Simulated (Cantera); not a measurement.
Charge: 1 mol CHF3, 1.8 mol F2, 12 mol H2, held at 2725 K and 0.133 bar.

Equilibrium computed with Cantera from the NASA thermochemical tables; the gas is ideal and each condensed phase is pure. Candidate condensed phases: C, C6H6, C7H8, C8H18; 95 gas species. The numbers say what is thermodynamically allowed, not how fast it happens.

Base state: H2 0.476, HF 0.393, H 0.118, C2H2 (acetylene) 0.0123, F 0.000348, C2H 0.000337, C4H2 0.000132, C3 9.17e-5 (mole fractions); condensed: C(graphite).

Q: What changes in the equilibrium state with this change: H2 from 12 to 0.66 mol?

A: 
| species | before | after |
|---|---|---|
| HF | 0.393 | 0.426 |
| F | 0.000348 | 0.391 |
| CF2 | 4.31e-7 | 0.156 |
| H2 | 0.476 | 4.44e-7 |
| CF4 | <1e-9 | 0.0148 |
| C2H2 (acetylene) | 0.0123 | <1e-9 |
| H | 0.118 | 0.000114 |
| CF3 | <1e-9 | 0.00533 |
| C4H2 | 0.000132 | <1e-9 |
| C2H2 (vinylidene) | 1.92e-5 | <1e-9 |
| CH3 | 1.38e-5 | <1e-9 |
| C2H | 0.000337 | 2.70e-8 |
| C(graphite), mol | 0.560 | 0 |
Gases not in the tables: C2F6 and larger saturated fluorocarbons.

Q: What changes in the equilibrium state with this change: temperature from 2725 K to 1175 K?

A: 
```tsv
species	before	after
H2	0.476	0.581
HF	0.393	0.418
CH4	3.26e-6	0.000862
H	0.118	2.56e-7
C2H2 (acetylene)	0.0123	3.70e-8
F	0.000348	<1e-9
C2H	0.000337	<1e-9
C(graphite), mol	0.560	0.986
```
